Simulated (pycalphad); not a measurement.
An equivalent pycalphad script:

```python
from pycalphad import Database, equilibrium, calculate, variables as v
import numpy as np
db = Database('COST507.tdb')
comps = ['TI', 'SI', 'VA']
phases = ['BCC_A2', 'DIAMOND_A4', 'HCP_A3', 'LIQUID', 'SI2TI', 'SI3TI5', 'SI4TI5', 'SITI', 'SITI3']
eq = equilibrium(db, comps, phases, {v.X('SI'): 0.152, v.T: np.arange(2600, 499, -75), v.P: 101325, v.N: 1}, output=['HM', 'SM'])
```

CALPHAD calculation (pycalphad, COST 507 light-alloy database (1999)), 1 atm. The database dates from 1999; later assessments differ in places, in temperatures and in the compounds included. Amounts are mole fractions of atoms. Kinetics are ignored, which matters at the lower temperatures.

Results at three of the temperatures:

```
T = 2000.00 K, P = 101325 Pa, N = 1 mol of atoms
G = -153684 J/mol, H = 46065 J/mol, S = 99.87 J/(mol K)  (SER reference)
chemical potentials (J/mol): Ti -130274, Si -284285
phase             fraction      x(Ti)      x(Si)
LIQUID              1.0000     0.8480     0.1520
```

```
T = 1850.00 K, P = 101325 Pa, N = 1 mol of atoms
G = -138953 J/mol, H = 39567 J/mol, S = 96.50 J/(mol K)  (SER reference)
chemical potentials (J/mol): Ti -115452, Si -270064
phase             fraction      x(Ti)      x(Si)
LIQUID              1.0000     0.8480     0.1520
```

```
T = 1025.00 K, P = 101325 Pa, N = 1 mol of atoms
G = -74087 J/mol, H = -9507 J/mol, S = 63.01 J/(mol K)  (SER reference)
chemical potentials (J/mol): Ti -46467, Si -228182
phase             fraction      x(Ti)      x(Si)
SITI3               0.6007     0.7500     0.2500
HCP_A3              0.3993     0.9954     0.0046
```

Changes of the phase set, refined by bisection:

```
T (°C)       phases above     phases below
--------  ---------------  ---------------
1438.2             liquid  liquid + SI3TI5
1340 ± 1  liquid + SI3TI5     bcc + SI3TI5
1170.1       bcc + SI3TI5      bcc + SITI3
866.2         bcc + SITI3      hcp + SITI3
```

Database names, with the compositions (at.%) that they take in these runs: SI3TI5: Ti 64 Si 36; SITI3: Ti 75 Si 25. HCP_A3 is hcp.
